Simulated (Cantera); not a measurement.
Cantera with NASA thermochemical tables; ideal gases at 1 bar, condensed phases pure. Values are per mole of reaction as written; species without (g) are pure solids or liquids, kept so even where they would boil at 1 bar.

2 NO2(g) + 2 Zr = 2 ZrO2(g) + N2(g)

| T (K) | ΔH° (kJ) | ΔS° (J/K) | ΔG° (kJ) | log10 K | condensed phases |
|---|---|---|---|---|---|
| 1073 | (withheld) | (withheld) | (withheld) | (withheld) | Zr(α) |
| 1123 | (withheld) | (withheld) | (withheld) | (withheld) | Zr(α) |
| 1173 | (withheld) | (withheld) | (withheld) | (withheld) | Zr(β) |
| 1223 | (withheld) | (withheld) | (withheld) | (withheld) | Zr(β) |
| 1273 | -663.4 | 156.3 | -862.3 | 35.38 | Zr(β) |
| 1323 | -664.4 | 155.5 | -870.1 | 34.35 | Zr(β) |

### Question
Fill in the missing entries.

### Answer

- 1073, ΔH° (kJ): -651.1
- 1073, ΔS° (J/K): 167.0
- 1073, ΔG° (kJ): -830.3
- 1073, log10 K: 40.42
- 1123, ΔH° (kJ): -652.4
- 1123, ΔS° (J/K): 165.8
- 1123, ΔG° (kJ): -838.6
- 1123, log10 K: 39.00
- 1173, ΔH° (kJ): -661.4
- 1173, ΔS° (J/K): 157.8
- 1173, ΔG° (kJ): -846.6
- 1173, log10 K: 37.70
- 1223, ΔH° (kJ): -662.4
- 1223, ΔS° (J/K): 157.0
- 1223, ΔG° (kJ): -854.5
- 1223, log10 K: 36.49
